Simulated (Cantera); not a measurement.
# Stirred combustor or abatement burner

A perfectly stirred reactor is fed with 16.9 % CO, 6.58 % H2, 0.523 % CH4, 16.0 % O2, 60.1 % N2, equivalence ratio 0.80, at 0.790 bar; it is adiabatic with a 600 K inlet, and is followed from long to short residence time, starting on the burning branch (τ in s: 0.024, 0.0084, 0.0029, 0.001, 0.00034, 0.00012, 4.1e-05, 1.4e-05, 4.8e-06).

Detailed kinetics in Cantera: GRI-Mech 3.0 (53 species, 325 reactions).

```json
[
 {"τ (s)": "0.024", "T (K)": "2303", "x CO": "0.0235", "x H2": "0.00192", "x CH4": "4.16e-7", "x H2O2": "6.68e-8", "x CH2": "1.11e-8", "x CH2CO": "5.75e-11"},
 {"τ (s)": "0.0084", "T (K)": "2224", "x CO": "0.0316", "x H2": "0.00275", "x CH4": "9.09e-7", "x H2O2": "7.50e-8", "x CH2": "2.07e-8", "x CH2CO": "1.34e-10"},
 {"τ (s)": "0.0029", "T (K)": "2102", "x CO": "0.0424", "x H2": "0.00404", "x CH4": "1.99e-6", "x H2O2": "1.12e-7", "x CH2": "3.26e-8", "x CH2CO": "2.50e-10"},
 {"τ (s)": "0.0010", "T (K)": "1950", "x CO": "0.0534", "x H2": "0.00560", "x CH4": "4.74e-6", "x H2O2": "2.03e-7", "x CH2": "4.60e-8", "x CH2CO": "4.00e-10"},
 {"τ (s)": "0.00034", "T (K)": "1767", "x CO": "0.0646", "x H2": "0.00712", "x CH4": "1.34e-5", "x H2O2": "4.43e-7", "x CH2": "6.11e-8", "x CH2CO": "6.73e-10"},
 {"τ (s)": "0.00012", "T (K)": "1547", "x CO": "0.0843", "x H2": "0.00831", "x CH4": "5.24e-5", "x H2O2": "1.15e-6", "x CH2": "8.58e-8", "x CH2CO": "1.87e-9"},
 {"τ (s)": "4.1e-5", "T (K)": "600", "x CO": "0.169", "x H2": "0.0658", "x CH4": "0.00523", "x H2O2": "<1e-12", "x CH2": "<1e-12", "x CH2CO": "<1e-12"},
 {"τ (s)": "1.4e-5", "T (K)": "600", "x CO": "0.169", "x H2": "0.0658", "x CH4": "0.00523", "x H2O2": "<1e-12", "x CH2": "<1e-12", "x CH2CO": "<1e-12"},
 {"τ (s)": "4.8e-6", "T (K)": "600", "x CO": "0.169", "x H2": "0.0658", "x CH4": "0.00523", "x H2O2": "<1e-12", "x CH2": "<1e-12", "x CH2CO": "<1e-12"}
]
```
x: mole fraction; the columns are a selection and need not sum to one.
